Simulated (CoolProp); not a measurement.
A single-stage vapour-compression cycle with the fluid: evaporating at 283.15 K (dew point), condensing at 318.15 K (bubble point), superheat 0 K, subcooling 8 K, compressor efficiency 0.65, no pressure losses. The same conditions are run with several fluids, on thermodynamics alone (safety and materials aside).

Values from CoolProp's reference Helmholtz-energy equation of state of each fluid (n-pentane: Thol 2019; R1234ze(E): Thol 2016; the fluoroketone C6F12O (FK-5-1-12): McLinden 2015; R227EA: Lemmon 2016; R236FA: Pan 2012; R1132(E): Akasaka 2024).

```tsv
fluid	cooling COP	pressure ratio	discharge temperature (K)	refrigerating effect (kJ/kg)	volumetric capacity (kJ/m³)
n-pentane	4.87	3.60	?	315	374
R1234ze(E)	4.65	?	326.1	?	2310
the fluoroketone C6F12O (FK-5-1-12)	4.50	4.27	318.1	69.2	195
R227EA	4.48	2.88	318.1	87.8	1970
R236FA	4.68	3.17	?	120	1320
R1132(E)	?	2.45	?	187	?
```

### Question
Fill in the missing entries.

### Answer

- n-pentane, discharge temperature (K): 323.9
- R1234ze(E), pressure ratio: 2.84
- R1234ze(E), refrigerating effect (kJ/kg): 140
- R236FA, discharge temperature (K): 320.6
- R1132(E), cooling COP: 4.37
- R1132(E), discharge temperature (K): 342.0
- R1132(E), volumetric capacity (kJ/m³): 6790

The compression ends wet for: the fluoroketone C6F12O (FK-5-1-12); R227EA.
